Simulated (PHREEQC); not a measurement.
PHREEQC input (Pitzer model, pitzer.dat):

```
SOLUTION 1
  temp 25
  units mol/kgw
  pH 7 charge
  Br 3.9
  Li 4.02
  Cl 10.12
  Ca 5
END
```

Output (species under 1e-12 mol/kgw left out):

```
Initial solution 1.

-----------------------------Solution composition------------------------------

	Elements           Molality       Moles

	Br                3.900e+00   3.900e+00
	Ca                5.000e+00   5.000e+00
	Cl                1.012e+01   1.012e+01
	Li                4.020e+00   4.020e+00

----------------------------Description of solution----------------------------

                                       pH  =   3.587      Charge balance
                                       pe  =   4.000
    Specific Conductance (µS/cm,  25°C)  = 153485
                        Density (g/cm³)  =   1.49175
                               Volume (L)  =   1.27281
                        Activity of water  =   0.228
                 Ionic strength (mol/kgw)  =   1.902e+01
                       Mass of water (kg)  =   1.000e+00
                 Total alkalinity (eq/kg)  =   7.929e-16
                       Temperature (°C)  =  25.00
                  Electrical balance (eq)  =  -4.307e-15
 Percent error, 100*(Cat-|An|)/(Cat+|An|)  =  -0.00
                               Iterations  =  24
                         Gamma iterations  =  11
                      Osmotic coefficient  =   3.56097
                         Density of water  =   0.99704
                                  Total H  = 1.110124e+02
                                  Total O  = 5.550622e+01

----------------------------Distribution of species----------------------------

                                                    MacInnes  MacInnes
                                MacInnes       Log       Log       Log    mole V
   Species          Molality    Activity  Molality  Activity     Gamma  cm³/mol

   OH-             1.179e-07   8.912e-12    -6.928   -11.050    -4.122     20.71
   H+              1.179e-07   2.590e-04    -6.928    -3.587     3.342      0.00
   H2O             5.551e+01   2.281e-01     1.744    -0.642     0.000     18.07
Br            3.900e+00
   Br-             3.900e+00   9.240e+00     0.591     0.966     0.375     26.28
Ca            5.000e+00
   Ca+2            5.000e+00   1.000e+03     0.699     5.408     4.709     -9.45
Cl            1.012e+01
   Cl-             1.012e+01   1.056e+01     1.005     1.024     0.018     21.33
Li            4.020e+00
   Li+             4.020e+00   1.000e+03     0.604     3.653     3.048     -0.31

------------------------------Saturation indices-------------------------------

  Phase               SI** log IAP   log K(298 K,   1 atm)

  H2O(g)           -2.14     -0.64    1.50  H2O
  Portlandite     -11.50    -16.69   -5.19  Ca(OH)2

**For a gas, SI = log10(fugacity). Fugacity = pressure * phi / 1 atm.
  For ideal gases, phi = 1.
```

This is a speciation only: nothing precipitates in the calculation. Rows of some solids may be left out of the saturation table. The pe isn't typed and stays at its default of 4, so the indices of metals, sulfur and redox gases mean little.
